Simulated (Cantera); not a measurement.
Input: 1 mol CHF₃, 2.7 mol H₂, 0.021 mol HCl, at 375 Torr.

These are equilibrium values from Cantera (NASA tables, ideal gas, pure condensed phases), not measurements of a reactor. Candidate condensed phases: C, C₆H₆, C₇H₈, C₈H₁₈; 118 gas species. Rates play no part. All values below are at 2275 °C.

Base state: HF 0.627, H₂ 0.338, H 0.0254, C₂H₂ (acetylene) 0.00446, HCl 0.00417, Cl 0.000221, F 0.000111, C₂H 2.66e-5 (mole fractions); condensed: C(graphite).

What changes in the equilibrium state with this change: pressure from 375 Torr to 1.88 Torr?


```tsv
species	before	after
HF	0.627	0.548
H	0.0254	0.262
H₂	0.338	0.180
C₂	1.92e-7	3.85e-5
C	6.36e-7	0.000127
C(graphite), mol	0.956	0.962
```
